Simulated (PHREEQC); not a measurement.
A solution holds 0.18 mol/kgw NaH2PO4 and 0.0061 mol/kgw NaAsO2, at 25 °C. Closed to the air; pH follows from the charge balance.

The numbers come from PHREEQC with the ion-association model, wateq4f.dat.

Each row changes one thing in this solution. Precipitation was switched off in this run.

| case | pH | ionic strength (mol/kgw) | H2PO4- (mol/kgw) | HPO4-2 (mol/kgw) | NaHPO4- (mol/kgw) | H3PO4 (mol/kgw) | SI of Arsenolite (As2O3) |
|---|---|---|---|---|---|---|---|
| as made | 5.32 | 0.191 | 0.174 | 0.00558 | 0.000609 | 8.76e-5 | -3.00 |
| NaH2PO4 from 0.18 to 0.018 mol/kgw | 6.70 | 0.0299 | 0.0119 | 0.00593 | 0.000146 | [?] | -3.05 |
| diluted 5-fold with water | [?] | 0.0384 | 0.0348 | 0.00119 | 4.29e-5 | 1.31e-5 | -4.44 |
| 0.027 mol/kgw NH3 added | 6.10 | [?] | 0.147 | 0.0301 | 0.00300 | 1.20e-5 | -2.99 |
| temperature from 25 to 65 °C | 5.21 | 0.191 | 0.174 | [?] | 0.000568 | 0.000166 | -3.63 |
| 0.0035 mol/kgw NaCl added | 5.32 | 0.195 | 0.174 | 0.00558 | 0.000616 | 8.79e-5 | -3.00 |

Problem. Fill in the missing entries.

Solution. 
- NaH2PO4 from 0.18 to 0.018 mol/kgw, H3PO4 (mol/kgw): 3.00e-7
- diluted 5-fold with water, pH: 5.51
- 0.027 mol/kgw NH3 added, ionic strength (mol/kgw): 0.240
- temperature from 25 to 65 °C, HPO4-2 (mol/kgw): 0.00570

Species that the database lacks are ignored. H3PO4, which wateq4f.dat lacks, is added to it with the constant of phreeqc.dat. Away from 25 °C the constants follow the database's enthalpies or fits; those with neither stay at their 25 °C values.
